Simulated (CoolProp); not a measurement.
A single-stage vapour-compression cycle with the fluid: evaporating at 249.15 K (dew point), condensing at 318.15 K (bubble point), superheat 2 K, subcooling 8 K, compressor efficiency 0.65, no pressure losses. The same conditions are run with several fluids, on thermodynamics alone (safety and materials aside).

Values from CoolProp's reference Helmholtz-energy equation of state of each fluid (R1336mzz(E): Akasaka 2023; R1132(E): Akasaka 2024; R1234yf: Lemmon 2022; n-perfluorobutane: Gao 2022; R21: Platzer 1990; R236FA: Pan 2012). The equations of Platzer and Polt are older, rougher fits.

| fluid | cooling COP | pressure ratio | discharge temperature (K) | refrigerating effect (kJ/kg) | volumetric capacity (kJ/m³) |
|---|---|---|---|---|---|
| R1336mzz(E) | 1.69 | ? | 328.9 | 95.9 | 173 |
| R1132(E) | 1.66 | 7.54 | 376.8 | ? | 2040 |
| R1234yf | 1.63 | 9.01 | 335.0 | 98.5 | ? |
| n-perfluorobutane | 1.23 | 12.7 | 318.2 | 37.9 | 168 |
| R21 | 1.95 | 14.8 | ? | ? | ? |
| R236FA | 1.70 | 14.1 | 331.1 | 98.0 | ? |

### Question
Some entries are withheld; supply them.

### Answer

- R1336mzz(E), pressure ratio: 16.4
- R1132(E), refrigerating effect (kJ/kg): 172
- R1234yf, volumetric capacity (kJ/m³): 726
- R21, discharge temperature (K): 415.1
- R21, refrigerating effect (kJ/kg): 195
- R21, volumetric capacity (kJ/m³): 226
- R236FA, volumetric capacity (kJ/m³): 261

The compression ends wet for: n-perfluorobutane.
